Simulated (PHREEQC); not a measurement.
A PHREEQC input (ion-association model, wateq4f.dat):

```
SOLUTION 1
  temp 20
  units percent
  pH 8.16
  pe 10.7
  Na 2760
  K 577
  Ca 18.2
  Mg 723
  Cl 6730
  S(6) 661 as SO4
  Alkalinity 9.38 as HCO3
  Li 0.969
  Sr 1.79
  B 3.59
END
USE solution 1
EQUILIBRIUM_PHASES 1
  Quartz 0 0.5
  Celestite 0 0
  CO2(g) -2.5 10
END
```

It stops with these messages:

```
ERROR: Calculations terminating due to input errors.
```

The fault: a unit that the program doesn't know. The line should read `units mg/kgw` where the input has `units percent`. With the mend the run ends at pH 6.29 and ionic strength 0.227 mol/kgw.
